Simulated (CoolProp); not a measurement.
Acetone at 293.15 K and 0.0199 MPa is compressed adiabatically to 0.0439 MPa with isentropic efficiency 0.75. Each further row changes one setting.

Model: reference Helmholtz-energy equation of state, Lemmon 2006, in CoolProp. It is a short technical equation, of lower accuracy than the large ones.

```csv
case,work (kJ/kg),final temperature (K),final density (kg/m³)
as stated,45.3,328.2,0.955
efficiency 1,34.0,320.4,0.982
efficiency 0.65,52.3,333.0,0.940
```
